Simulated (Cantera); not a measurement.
Input (Python, Cantera) and output of one run.

```python
import numpy as np
import cantera as ct

gas_names = """
    CS2 Pb
""".split()
cond_names = """
    Pb(cr) Pb(L) PbS(s) PbS(L) C(gr) S(cr1) S(cr2) S(L)
""".split()


def load(file, names, dense=False):
    # The tables refer to 1 bar. Condensed volumes are neglected.
    table = {s.name: s for s in ct.Species.list_from_file(file)}
    out = []
    for n in names:
        d = dict(table[n].input_data)
        d["thermo"] = dict(d["thermo"], **{"reference-pressure": 1e5})
        if dense:
            d["equation-of-state"] = {"model": "constant-volume", "density": "1e6 g/cm^3"}
        out.append(ct.Species.from_dict(d))
    return out


species = {s.name: s for s in load("nasa_gas.yaml", gas_names) + load("nasa_condensed.yaml", cond_names)}
# Each term lists the table entries of one substance; the one whose range holds T is used.
reactions = {
    '2 Pb + CS2(g) = 2 PbS + C':
        [(-2, ['Pb(cr)', 'Pb(L)']), (-1, ['CS2']), (2, ['PbS(s)', 'PbS(L)']), (1, ['C(gr)'])],
    'PbS = Pb(g) + S':
        [(-1, ['PbS(s)', 'PbS(L)']), (1, ['Pb']), (1, ['S(cr1)', 'S(cr2)', 'S(L)'])],
}


def pick(names, T):
    return next(species[n] for n in names if species[n].thermo.min_temp <= T <= species[n].thermo.max_temp)


results = []
for label, terms in reactions.items():
    print(label)
    print("     T/K   dH/kJ  dS/(J/K)   dG/kJ   log10 K")
    for T in [300, 548, 573, 598, 623, 648, 673, 698, 723, 748, 773, 798]:
        used = [(nu, pick(names, T)) for nu, names in terms]
        dH = sum(nu * s.thermo.h(T) for nu, s in used) / 1e6
        dS = sum(nu * s.thermo.s(T) for nu, s in used) / 1e3
        dG = dH - T * dS / 1e3
        logK = -dG * 1e6 / (ct.gas_constant * T * np.log(10))
        results.append((label, T, dH, dS, dG, logK, [s.name for _, s in used]))
        print(f"{T:8g} {dH:8.1f} {dS:8.1f} {dG:8.1f} {logK:8.2f}")
```

It prints:

```
2 Pb + CS2(g) = 2 PbS + C
     T/K   dH/kJ  dS/(J/K)   dG/kJ   log10 K
     300   -313.6   -179.1   -259.8    45.24
     548   -311.7   -174.5   -216.1    20.59
     573   -311.5   -174.2   -211.7    19.30
     598   -311.3   -173.9   -207.4    18.11
     623   -320.8   -189.6   -202.7    16.99
     648   -320.6   -189.4   -197.9    15.95
     673   -320.4   -189.1   -193.2    14.99
     698   -320.2   -188.8   -188.5    14.10
     723   -320.0   -188.5   -183.7    13.28
     748   -319.8   -188.2   -179.0    12.50
     773   -319.5   -187.8   -174.3    11.78
     798   -319.3   -187.5   -169.6    11.10
PbS = Pb(g) + S
     T/K   dH/kJ  dS/(J/K)   dG/kJ   log10 K
     300    293.5    116.1    258.7   -45.04
     548    296.5    123.1    229.1   -21.83
     573    296.7    123.4    226.0   -20.60
     598    296.8    123.7    222.9   -19.47
     623    296.9    123.8    219.8   -18.43
     648    297.0    123.8    216.7   -17.47
     673    297.0    123.8    213.6   -16.58
     698    296.9    123.8    210.5   -15.75
     723    296.9    123.7    207.4   -14.99
     748    296.8    123.6    204.3   -14.27
     773    296.7    123.5    201.2   -13.60
     798    296.7    123.5    198.2   -12.97
```

Standard-state values (1 bar) from the NASA 1993 polynomials, evaluated with Cantera. Condensed species are held in their standard states even where they would react or evaporate.
